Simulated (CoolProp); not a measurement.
A single-stage vapour-compression cycle with the fluid: evaporating at 305.15 K (dew point), condensing at 360.15 K (bubble point), superheat 8 K, subcooling 0 K, compressor efficiency 0.75, no pressure losses. The same conditions are run with several fluids, on thermodynamics alone (safety and materials aside).

The numbers come from the reference Helmholtz-energy equation of state of each fluid (R365MFC: Lemmon 2016; the fluoroketone C6F12O (FK-5-1-12): McLinden 2015; sulfur dioxide: Gao 2016; R245fa: Akasaka 2015; CF3OCH3 (HFE-143m): Akasaka 2012; propyne: Polt 1992) in CoolProp. The equations of Platzer and Polt are older, rougher fits.

```tsv
fluid	cooling COP	pressure ratio	discharge temperature (K)	refrigerating effect (kJ/kg)	volumetric capacity (kJ/m³)
R365MFC	3.05	5.67	360.2	120	529
the fluoroketone C6F12O (FK-5-1-12)	2.19	5.96	360.1	37.5	254
sulfur dioxide	3.27	4.28	448.6	274	3580
R245fa	3.00	4.90	366.6	117	1220
CF3OCH3 (HFE-143m)	2.42	3.65	374.5	87.8	2810
propyne	3.06	3.65	392.7	317	3900
```

The compression ends wet for: R365MFC; the fluoroketone C6F12O (FK-5-1-12).
